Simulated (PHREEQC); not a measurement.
Part of a PHREEQC output (ion-association model, phreeqc.dat) (species under 1e-09 mol/kgw left out):

```
Initial solution 1.

-----------------------------Solution composition------------------------------

	Elements           Molality       Moles

	F                 4.000e-04   4.000e-04
	Na                4.000e-04   4.000e-04
	P                 6.500e-02   6.500e-02

----------------------------Description of solution----------------------------

                                       pH  =   1.757      Charge balance
                                       pe  =   4.000
    Specific Conductance (µS/cm,  25°C)  = 6845
                        Density (g/cm³)  =   1.00061
                               Volume (L)  =   1.00577
                        Activity of water  =   0.999
                 Ionic strength (mol/kgw)  =   2.006e-02
                       Mass of water (kg)  =   1.000e+00
                 Total alkalinity (eq/kg)  =  -6.500e-02
                       Temperature (°C)  =  25.00
                  Electrical balance (eq)  =  -1.245e-13
 Percent error, 100*(Cat-|An|)/(Cat+|An|)  =  -0.00
                               Iterations  =  12
                                  Total H  = 1.112074e+02
                                  Total O  = 5.576622e+01

----------------------------Distribution of species----------------------------

                                               Log       Log       Log    mole V
   Species          Molality    Activity  Molality  Activity     Gamma  cm³/mol

   H+              1.966e-02   1.748e-02    -1.706    -1.757    -0.051      0.00
   H2O             5.551e+01   9.985e-01     1.744    -0.001     0.000     18.07
F             4.000e-04
   HF              3.830e-04   3.848e-04    -3.417    -3.415     0.002     12.50
   F-              1.693e-05   1.468e-05    -4.771    -4.833    -0.062     -1.21
   HF2-            2.489e-08   2.167e-08    -7.604    -7.664    -0.060     22.16
   NaF             2.935e-09   2.948e-09    -8.532    -8.530     0.002      7.26
Na            4.000e-04
   Na+             4.000e-04   3.491e-04    -3.398    -3.457    -0.059     -1.32
   NaF             2.935e-09   2.948e-09    -8.532    -8.530     0.002      7.26
P             6.500e-02
   H3PO4           4.496e-02   4.517e-02    -1.347    -1.345     0.002     47.41
   H2PO4-          2.004e-02   1.755e-02    -1.698    -1.756    -0.058     33.33
   HPO4-2          1.069e-07   6.231e-08    -6.971    -7.205    -0.234      7.13

------------------------------Saturation indices-------------------------------

  Phase               SI** log IAP   log K(298 K,   1 atm)

  H2(g)           -11.56    -14.66   -3.10  H2
  H2O(g)           -1.50     -0.00    1.50  H2O
  O2(g)           -60.16    -63.05   -2.89  O2

**For a gas, SI = log10(fugacity). Fugacity = pressure * phi / 1 atm.
  For ideal gases, phi = 1.
```

### Question
What share of the P does its main species hold, and what mean charge does dissolved P carry?

### Answer
H3PO4 holds 69 % of the P; over all its species the charge per P is -0.31.

No solid was allowed to form. Species that the database lacks are ignored. Rows of some solids may be left out of the saturation table. The pe isn't typed and stays at its default of 4, so the indices of metals, sulfur and redox gases mean little.
